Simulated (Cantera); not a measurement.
# Stirred combustor or abatement burner

A perfectly stirred reactor is fed with 1.81 % C2H4, 7.56 % O2, 90.6 % N2, at 31000 Pa; it is adiabatic with a 500 K inlet, and is followed from long to short residence time, starting on the burning branch (τ in s: 0.048, 0.027, 0.015, 0.0086, 0.0048, 0.0027, 0.0015, 0.00087, 0.00049, 0.00028, 0.00016, 8.8e-05, 5e-05).

Cantera simulation using GRI-Mech 3.0 (53 species, 325 reactions); the numbers are that mechanism's predictions, not measurements. GRI-Mech 3.0 was tuned for natural gas; its chemistry of ethylene as a main component is partial and can be far from experiment.

| τ (s) | T (K) | x C2H4 | x O2 | x H2O2 | x CO2 | x CH2 | x C2H |
|---|---|---|---|---|---|---|---|
| 0.048 | 1195 | 4.28e-5 | 0.0228 | 3.96e-7 | 0.0333 | 1.30e-7 | 1.10e-10 |
| 0.027 | 1180 | 6.58e-5 | 0.0236 | 4.58e-7 | 0.0318 | 2.12e-7 | 1.61e-10 |
| 0.015 | 1155 | 0.000119 | 0.0252 | 5.39e-7 | 0.0293 | 3.55e-7 | 2.43e-10 |
| 0.0086 | 500 | 0.0181 | 0.0756 | <1e-12 | <1e-12 | <1e-12 | <1e-12 |
| 0.0048 | 500 | 0.0181 | 0.0756 | <1e-12 | <1e-12 | <1e-12 | <1e-12 |
| 0.0027 | 500 | 0.0181 | 0.0756 | <1e-12 | <1e-12 | <1e-12 | <1e-12 |
| 0.0015 | 500 | 0.0181 | 0.0756 | <1e-12 | <1e-12 | <1e-12 | <1e-12 |
| 0.00087 | 500 | 0.0181 | 0.0756 | <1e-12 | <1e-12 | <1e-12 | <1e-12 |
| 0.00049 | 500 | 0.0181 | 0.0756 | <1e-12 | <1e-12 | <1e-12 | <1e-12 |
| 0.00028 | 500 | 0.0181 | 0.0756 | <1e-12 | <1e-12 | <1e-12 | <1e-12 |
| 0.00016 | 500 | 0.0181 | 0.0756 | <1e-12 | <1e-12 | <1e-12 | <1e-12 |
| 8.8e-5 | 500 | 0.0181 | 0.0756 | <1e-12 | <1e-12 | <1e-12 | <1e-12 |
| 5.0e-5 | 500 | 0.0181 | 0.0756 | <1e-12 | <1e-12 | <1e-12 | <1e-12 |
x: mole fraction; the columns are a selection and need not sum to one.
